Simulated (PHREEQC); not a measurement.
PHREEQC input (ion-association model, wateq4f.dat):

```
SOLUTION 1
  temp 25
  units mmol/kgw
  pH 7 charge
  N(5) 20.3
  Ag 2.3
  Na 18
END
```

Output:

```
Initial solution 1.

-----------------------------Solution composition------------------------------

	Elements           Molality       Moles

	Ag                2.300e-03   2.300e-03
	N(5)              2.030e-02   2.030e-02
	Na                1.800e-02   1.800e-02

----------------------------Description of solution----------------------------

                                       pH  =   6.960      Charge balance
                                       pe  =   4.000
                        Activity of water  =   0.999
                 Ionic strength (mol/kgw)  =   2.028e-02
                       Mass of water (kg)  =   1.000e+00
                 Total alkalinity (eq/kg)  =   1.392e-18
                       Temperature (°C)  =  25.00
                  Electrical balance (eq)  =  -1.066e-17
 Percent error, 100*(Cat-|An|)/(Cat+|An|)  =  -0.00
                               Iterations  =   4
                                  Total H  = 1.110124e+02
                                  Total O  = 5.556712e+01

----------------------------Distribution of species----------------------------

                                               Log       Log       Log    mole V
   Species          Molality    Activity  Molality  Activity     Gamma  cm³/mol

   H+              1.233e-07   1.097e-07    -6.909    -6.960    -0.051      0.00
   OH-             1.053e-07   9.123e-08    -6.977    -7.040    -0.062     (0)
   H2O             5.551e+01   9.993e-01     1.744    -0.000     0.000     18.07
Ag            2.300e-03
   Ag+             2.282e-03   1.986e-03    -2.642    -2.702    -0.060     (0)
   AgNO3           1.775e-05   1.784e-05    -4.751    -4.749     0.002     (0)
   AgOH            1.801e-08   1.810e-08    -7.744    -7.742     0.002     (0)
   Ag(OH)2-        1.896e-13   1.649e-13   -12.722   -12.783    -0.060     (0)
H(0)          1.694e-25
   H2              8.472e-26   8.512e-26   -25.072   -25.070     0.002     (0)
N(5)          2.030e-02
   NO3-            2.028e-02   1.752e-02    -1.693    -1.757    -0.064     (0)
   AgNO3           1.775e-05   1.784e-05    -4.751    -4.749     0.002     (0)
Na            1.800e-02
   Na+             1.800e-02   1.569e-02    -1.745    -1.804    -0.060     (0)
O(0)          0.000e+00
   O2              0.000e+00   0.000e+00   -42.243   -42.241     0.002     (0)

------------------------------Saturation indices-------------------------------

  Phase               SI** log IAP   log K(298 K,   1 atm)

  Ag2O             -4.06      8.52   12.58  Ag2O
  AgMetal           6.81     -6.70  -13.51  Ag
  H2(g)           -21.92    -25.07   -3.15  H2
  H2O(g)           -1.51     -0.00    1.51  H2O
  O2(g)           -39.35    -42.24   -2.89  O2

**For a gas, SI = log10(fugacity). Fugacity = pressure * phi / 1 atm.
  For ideal gases, phi = 1.
```

This is a speciation only: nothing precipitates in the calculation. Species that the database lacks are ignored. Rows of some solids may be left out of the saturation table. The pe isn't typed and stays at its default of 4, so the indices of metals, sulfur and redox gases mean little.
